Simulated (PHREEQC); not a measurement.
KOH is added in steps, without added water, to 1 kg of water holding 41 mmol/kgw MgCl2, 3.1 mmol/kgw Na2CO3 and 1.2 mmol/kgw NaCl, at 25 °C. The system is closed to CO2. The run lets Bischofite, Brucite, Carnallite, Halite, Kalicinite, Nesquehonite, Nahcolite, Natron, Sylvite, Trona, MgCl2_4H2O precipitate or redissolve, and no other solid.

Base run: PHREEQC, Pitzer model, pitzer.dat. Each further column changes one thing. The table gives Mg+2 (mol/kgw).

```
KOH added (mol)     base  Na2CO3 from 0.0031 to 0.00465 mol/kgw  no solid may form
---------------  -------  -------------------------------------  -----------------
0                 0.0390                                 0.0380             0.0388
0.01305           0.0325                                 0.0316             0.0313
0.0261            0.0261                                 0.0251             0.0253
0.03915           0.0196                                 0.0188             0.0208
0.04785           0.0154                                 0.0146             0.0185
0.0609           0.00906                                0.00836             0.0158
0.07395          0.00300                                0.00258             0.0139
0.087            2.35e-6                                2.40e-6             0.0124
```

 In at least one series the solution becomes supersaturated in solids that the run did not let form, among them Brucite.
